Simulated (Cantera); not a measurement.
What does this Cantera script print?

```python
import numpy as np
import cantera as ct

gas_names = """
    C CF CF2 CF3 CF4 CH CHF3 CH2 CH2F2 CH3 CH3F CH4 C2 C2F2 C2F4 C2H C2HF C2H2,acetylene C2H2,vinylidene
    C2H3,vinyl C2H4 C2H5 C2H6 C3 C3H3,propargyl C3H4,allene C3H4,propyne C3H4,cyclo- C3H5,allyl
    C3H6,propylene C3H6,cyclo- C3H7,n-propyl C3H7,i-propyl C3H8 C4 C4H2 C4H4,1,3-cyclo- C4H6,butadiene
    C4H6,2-butyne C4H6,cyclo- C4H8,1-butene C4H8,cis2-buten C4H8,tr2-butene C4H8,isobutene C4H8,cyclo-
    C4H9,n-butyl C4H9,i-butyl C4H9,s-butyl C4H9,t-butyl C4H10,isobutane C4H10,n-butane C5 C5H6,1,3cyclo-
    C5H8,cyclo- C5H10,1-pentene C5H10,cyclo- C5H11,pentyl C5H11,t-pentyl C5H12,n-pentane C5H12,i-pentane
    CH3C(CH3)2CH3 C6H2 C6H5,phenyl C6H6 C6H10,cyclo- C6H12,1-hexene C6H12,cyclo- C6H13,n-hexyl
    C7H7,benzyl C7H8 C7H14,1-heptene C7H15,n-heptyl C7H16,n-heptane C8H8,styrene C8H10,ethylbenz
    C8H16,1-octene C8H17,n-octyl C8H18,isooctane C8H18,n-octane C9H19,n-nonyl C10H8,naphthale
    C10H21,n-decyl C12H9,o-bipheny C12H10,bipheny F F2 H HF H2 H2F2 H3F3 H4F4 H5F5 H6F6 H7F7
""".split()
cond_names = """
    C(gr) C6H6(L) C7H8(L) C8H18(L),n-octa
""".split()


def load(file, names, dense=False):
    # The tables refer to 1 bar. Condensed volumes are neglected.
    table = {s.name: s for s in ct.Species.list_from_file(file)}
    out = []
    for n in names:
        d = dict(table[n].input_data)
        d["thermo"] = dict(d["thermo"], **{"reference-pressure": 1e5})
        if dense:
            d["equation-of-state"] = {"model": "constant-volume", "density": "1e6 g/cm^3"}
        out.append(ct.Species.from_dict(d))
    return out


gas = ct.Solution(thermo="ideal-gas", species=load("nasa_gas.yaml", gas_names))
cond = {s.name: ct.Solution(thermo="fixed-stoichiometry", species=[s], name=s.name)
        for s in load("nasa_condensed.yaml", cond_names, dense=True)}
atoms = {
    'CH2F2': {'C': 1, 'H': 2, 'F': 2},
    'F2': {'F': 2},
    'H2': {'H': 2},
}
top_T = {'C(gr)': 4500}  # K; cautious upper limits of use, not melting points


def equilibrate(T, P, feed):
    n = {}
    for name, mol in feed.items():
        for a, k in atoms[name].items():
            n[a] = n.get(a, 0.0) + k * mol
    gas.TPX = T, P, n
    mass = sum(n.values()) * gas.mean_molecular_weight
    gas.equilibrate("TP")
    valid = [c for c in cond.values() if c.min_temp <= T <= top_T.get(c.name, c.max_temp)]
    mix = ct.Mixture([(gas, mass / gas.mean_molecular_weight)] + [(c, 0.0) for c in valid])
    mix.T, mix.P = T, P
    mix.equilibrate("TP", solver="vcs", rtol=1e-11, max_steps=5000)
    return mix


results = []
feed = {'CH2F2': 1, 'F2': 0.35, 'H2': 4.9}  # mol
P = 10000  # Pa
for T in [1098, 1248, 1398, 1548, 1698, 1848, 1998, 2148, 2298, 2448, 2598]:
    mix = equilibrate(T, P, feed)
    results.append((T, P, feed, dict(zip(mix.species_names, mix.species_moles))))
    x = sorted(zip(gas.X, gas.species_names), reverse=True)
    print(f"T = {T:g} K  P = {P:g} Pa  gas = {mix.phase_moles(0):.4g} mol")
    print("   x: " + "  ".join(f"{s} {v:.3e}" for v, s in x if v > 0.0001))
    print("   condensed (mol): " + ("  ".join(f"{mix.phase(i).name} {mix.phase_moles(i):.4g}"
          for i in range(1, mix.n_phases) if mix.phase_moles(i) > 1e-12) or "none"))
```

Output:

```
T = 1098 K  P = 10000 Pa  gas = 7.24 mol
   x: H2 6.256e-01  HF 3.729e-01  CH4 1.430e-03
   condensed (mol): C(gr) 0.9896
T = 1248 K  P = 10000 Pa  gas = 7.247 mol
   x: H2 6.270e-01  HF 3.726e-01  CH4 4.383e-04
   condensed (mol): C(gr) 0.9968
T = 1398 K  P = 10000 Pa  gas = 7.249 mol
   x: H2 6.273e-01  HF 3.725e-01  CH4 1.719e-04
   condensed (mol): C(gr) 0.9987
T = 1548 K  P = 10000 Pa  gas = 7.25 mol
   x: H2 6.274e-01  HF 3.724e-01
   condensed (mol): C(gr) 0.9993
T = 1698 K  P = 10000 Pa  gas = 7.251 mol
   x: H2 6.272e-01  HF 3.724e-01  H 3.621e-04
   condensed (mol): C(gr) 0.999
T = 1848 K  P = 10000 Pa  gas = 7.255 mol
   x: H2 6.263e-01  HF 3.722e-01  H 1.327e-03  C2H2,acetylene 1.613e-04
   condensed (mol): C(gr) 0.9975
T = 1998 K  P = 10000 Pa  gas = 7.264 mol
   x: H2 6.238e-01  HF 3.717e-01  H 4.007e-03  C2H2,acetylene 4.729e-04
   condensed (mol): C(gr) 0.993
T = 2148 K  P = 10000 Pa  gas = 7.288 mol
   x: H2 6.180e-01  HF 3.705e-01  H 1.036e-02  C2H2,acetylene 1.183e-03
   condensed (mol): C(gr) 0.9826
T = 2298 K  P = 10000 Pa  gas = 7.336 mol
   x: H2 6.058e-01  HF 3.680e-01  H 2.357e-02  C2H2,acetylene 2.592e-03
   condensed (mol): C(gr) 0.9616
T = 2448 K  P = 10000 Pa  gas = 7.429 mol
   x: H2 5.834e-01  HF 3.634e-01  H 4.808e-02  C2H2,acetylene 5.045e-03
   condensed (mol): C(gr) 0.9239
T = 2598 K  P = 10000 Pa  gas = 7.589 mol
   x: H2 5.462e-01  HF 3.556e-01  H 8.898e-02  C2H2,acetylene 8.789e-03  F 1.547e-04  C2H 1.255e-04
   condensed (mol): C(gr) 0.8619
```

Cantera equilibrium calculation (NASA polynomials, part measured and part estimated; ideal gas, pure solids and liquids).
